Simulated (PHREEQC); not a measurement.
**Acid mine or pickling water: an equilibrium model**

Synthetic water in mmol/kgw, 25 °C, pH 2.92, pe 9: Na 6.98; K 2.41; Ca 1.33; Mg 0.0811; Cl 4.72; S(6) 4.99; Zn 0.00164; Sr 0.317.

Valence states are taken as typed.

The numbers come from PHREEQC with the ion-association model, phreeqc.dat.

**Question.** Give the saturation index SI = log(IAP/K) of Gypsum (CaSO4:2H2O), Sylvite (KCl), before anything precipitates. Which could form?

**Answer.** Gypsum -1.23; Sylvite -5.97. All of them are undersaturated. (pH 2.92.)
